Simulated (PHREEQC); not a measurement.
Part of a PHREEQC output (ion-association model, phreeqc.dat) (species under 1e-09 mol/kgw left out):

```
Initial solution 1.

-----------------------------Solution composition------------------------------

	Elements           Molality       Moles

	Na                2.830e-01   2.830e-01
	S(6)              2.660e-02   2.660e-02

----------------------------Description of solution----------------------------

                                       pH  =  13.189      Charge balance
                                       pe  =   4.000
    Specific Conductance (µS/cm,  25°C)  = 46881
                        Density (g/cm³)  =   1.01051
                               Volume (L)  =   1.00243
                        Activity of water  =   0.991
                 Ionic strength (mol/kgw)  =   2.957e-01
                       Mass of water (kg)  =   1.000e+00
                 Total alkalinity (eq/kg)  =   2.298e-01
                       Temperature (°C)  =  25.00
                  Electrical balance (eq)  =  -1.094e-13
 Percent error, 100*(Cat-|An|)/(Cat+|An|)  =  -0.00
                               Iterations  =  11
                                  Total H  = 1.112422e+02
                                  Total O  = 5.584242e+01

----------------------------Distribution of species----------------------------

                                               Log       Log       Log    mole V
   Species          Molality    Activity  Molality  Activity     Gamma  cm³/mol

   OH-             2.298e-01   1.551e-01    -0.639    -0.809    -0.171     -3.30
   H2O             5.551e+01   9.909e-01     1.744    -0.004     0.000     18.07
Na            2.830e-01
   Na+             2.761e-01   2.018e-01    -0.559    -0.695    -0.136     -0.82
   NaSO4-          6.945e-03   5.017e-03    -2.158    -2.300    -0.141     18.49
S(6)          2.660e-02
   SO4-2           1.966e-02   4.962e-03    -1.707    -2.304    -0.598     16.45
   NaSO4-          6.945e-03   5.017e-03    -2.158    -2.300    -0.141     18.49

------------------------------Saturation indices-------------------------------

  Phase               SI** log IAP   log K(298 K,   1 atm)

  H2(g)           -34.43    -37.53   -3.10  H2
  H2O(g)           -1.51     -0.00    1.50  H2O
  O2(g)           -14.44    -17.33   -2.89  O2

**For a gas, SI = log10(fugacity). Fugacity = pressure * phi / 1 atm.
  For ideal gases, phi = 1.
```

### Question
What share of the Na does its main species hold, and what mean charge does dissolved Na carry?

### Answer
Na+ holds 98 % of the Na; over all its species the charge per Na is 0.95.

No solid was allowed to form. Species that the database lacks are ignored. Rows of some solids may be left out of the saturation table. The pe isn't typed and stays at its default of 4, so the indices of metals, sulfur and redox gases mean little.
